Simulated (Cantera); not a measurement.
# Equilibrium for fluorocarbon and chlorocarbon gases: CCl₄ + HCl

Charge: 1 mol CCl₄, 0.083 mol HCl, at 1748 K and 0.100 bar.

These are equilibrium values from Cantera (NASA tables, ideal gas, pure condensed phases), not measurements of a reactor. Candidate condensed phases: C, C₆H₆, C₇H₈, C₈H₁₈; 91 gas species. The numbers say what is thermodynamically allowed, not how fast it happens.

* **x(Cl)**: 0.521
* **x(Cl₂)**: 0.450
* **x(HCl)**: 0.0295
* **x(C₂Cl₂)**: 4.67e-5
* **x(CCl₃)**: 3.35e-6
* **x(CCl₂)**: 3.30e-6
* **x(CCl₄)**: 1.57e-6
* **n(C(graphite))**: 1.000 mol
* **gas amount**: 2.816 mol
